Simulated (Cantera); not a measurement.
Input: 1 mol Ti(NMe₂)₄, 9.5 mol O₂, held at 1373.15 K and 15.0 mbar.

Method: chemical equilibrium by Gibbs-energy minimisation in Cantera with the NASA 1993 tables (ideal gas, pure condensed phases). Candidate condensed phases: C, C₆H₆, C₇H₈, C₈H₁₈, H₂O, Ti, TiC, TiN, TiO, TiO₂, Ti₂O₃, Ti₃O₅, Ti₄O₇; 139 gas species. The feed counts by its element totals alone. Kinetics and transport are ignored.

Base state: H₂O 0.284, H₂ 0.262, CO 0.238, CO₂ 0.125, N₂ 0.0909, H 1.39e-5 (mole fractions); condensed: TiO₂(rutile).

Problem. What changes in the equilibrium state with this change: O₂ from 9.5 to 3.9 mol?

Solution. 
```tsv
species	before	after
H₂	0.262	0.563
CO	0.238	0.366
N₂	0.0909	0.0704
H₂O	0.284	1.45e-5
CO₂	0.125	4.56e-6
HCN	<1e-9	7.91e-5
CH₄	<1e-9	2.39e-5
H	1.39e-5	2.05e-5
TiO₂(rutile), mol	1.00	0
C(graphite), mol	0	0.198
TiN(s), mol	0	1.00
```
TiN: taken at fixed stoichiometry.
